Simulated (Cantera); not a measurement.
Cantera with NASA thermochemical tables; ideal gases at 1 bar, condensed phases pure. Values are per mole of reaction as written; species without (g) are pure solids or liquids, kept so even where they would boil at 1 bar. The tables' values for BOCl are old estimates.

3 BOCl(g) ⇌ 3 Cl(g) + B2O3 + B

```tsv
T (K)	ΔH° (kJ)	ΔS° (J/K)	ΔG° (kJ)	log10 K
1700	119.3	-66.0	231.5	-7.11
1800	?	?	?	?
1900	127.4	-61.5	244.3	-6.72
2000	131.4	-59.4	250.3	-6.54
2100	?	?	?	?
```

Question: Some entries are withheld; supply them.

Answer: 
- 1800, ΔH° (kJ): 123.4
- 1800, ΔS° (J/K): -63.7
- 1800, ΔG° (kJ): 238.0
- 1800, log10 K: -6.91
- 2100, ΔH° (kJ): 135.4
- 2100, ΔS° (J/K): -57.5
- 2100, ΔG° (kJ): 256.2
- 2100, log10 K: -6.37
